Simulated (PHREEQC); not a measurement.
Part of a PHREEQC output (ion-association model, phreeqc.dat) (species under 1e-09 mol/kgw left out):

```
Initial solution 1.

-----------------------------Solution composition------------------------------

	Elements           Molality       Moles

	C(4)              5.300e-02   5.300e-02
	K                 1.316e-03   1.316e-03
	Na                1.060e-01   1.060e-01
	Si                5.800e-05   5.800e-05

----------------------------Description of solution----------------------------

                                       pH  =  11.461      Charge balance
                                       pe  =   4.000
    Specific Conductance (µS/cm,  20°C)  = 7037
                        Density (g/cm³)  =   1.00416
                               Volume (L)  =   1.00155
                        Activity of water  =   0.998
                 Ionic strength (mol/kgw)  =   1.259e-01
                       Mass of water (kg)  =   1.000e+00
                 Total alkalinity (eq/kg)  =   1.073e-01
                       Total CO2 (mol/kg)  =   5.300e-02
                       Temperature (°C)  =  20.00
                  Electrical balance (eq)  =   3.208e-13
 Percent error, 100*(Cat-|An|)/(Cat+|An|)  =   0.00
                               Iterations  =   9
                                  Total H  = 1.110166e+02
                                  Total O  = 5.566810e+01

----------------------------Distribution of species----------------------------

                                               Log       Log       Log    mole V
   Species          Molality    Activity  Molality  Activity     Gamma  cm³/mol

   OH-             2.646e-03   1.973e-03    -2.577    -2.705    -0.128     -3.90
   H2O             5.551e+01   9.975e-01     1.744    -0.001     0.000     18.05
C(4)          5.300e-02
   CO3-2           3.513e-02   1.273e-02    -1.454    -1.895    -0.441     -4.48
   NaCO3-          1.648e-02   1.269e-02    -1.783    -1.896    -0.113     -0.68
   HCO3-           1.348e-03   1.046e-03    -2.870    -2.981    -0.110     24.87
   NaHCO3          4.071e-05   4.191e-05    -4.390    -4.378     0.013      1.80
   CO2             8.493e-09   8.743e-09    -8.071    -8.058     0.013     34.19
K             1.316e-03
   K+              1.316e-03   9.853e-04    -2.881    -3.006    -0.126      9.09
Na            1.060e-01
   Na+             8.948e-02   6.923e-02    -1.048    -1.160    -0.111     -1.32
   NaCO3-          1.648e-02   1.269e-02    -1.783    -1.896    -0.113     -0.68
   NaHCO3          4.071e-05   4.191e-05    -4.390    -4.378     0.013      1.80
Si            5.800e-05
   H3SiO4-         5.525e-05   4.167e-05    -4.258    -4.380    -0.122     28.13
   H2SiO4-2        1.616e-06   5.855e-07    -5.791    -6.232    -0.441     (0)
   H4SiO4          1.137e-06   1.171e-06    -5.944    -5.932     0.013     52.53

------------------------------Saturation indices-------------------------------

  Phase               SI** log IAP   log K(293 K,   1 atm)

  Chalcedony       -2.32     -5.93   -3.61  SiO2
  CO2(g)           -6.65     -8.06   -1.41  CO2
  H2(g)           -30.96    -34.05   -3.09  H2
  H2O(g)           -1.63     -0.00    1.63  H2O
  O2(g)           -23.07    -25.92   -2.85  O2
  Quartz           -1.87     -5.93   -4.06  SiO2
  SiO2(a)          -3.18     -5.93   -2.75  SiO2

**For a gas, SI = log10(fugacity). Fugacity = pressure * phi / 1 atm.
  For ideal gases, phi = 1.
```

Q: What share of the C does its main species hold, and what mean charge does dissolved C carry?

A: CO3-2 holds 66 % of the C; over all its species the charge per C is -1.66.

This is a speciation only: nothing precipitates in the calculation. Species that the database lacks are ignored. Rows of some solids may be left out of the saturation table. The pe isn't typed and stays at its default of 4, so the indices of metals, sulfur and redox gases mean little.
